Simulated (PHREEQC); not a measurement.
Consider water at 25 °C with 0.29 mol H2SO4, 0.036 mol Li2SO4 and 0.022 mol Fe2(SO4)3 per kg of water. Closed to the air; pH follows from the charge balance.

Model: ion-association model, wateq4f.dat, run in PHREEQC.

Question: Give the saturation index SI = log(IAP/K) of Hematite (Fe2O3), Goethite (FeOOH), before anything precipitates. Which could form?

Answer: Hematite +0.22; Goethite -0.90. Supersaturated: Hematite. (pH 0.69.)
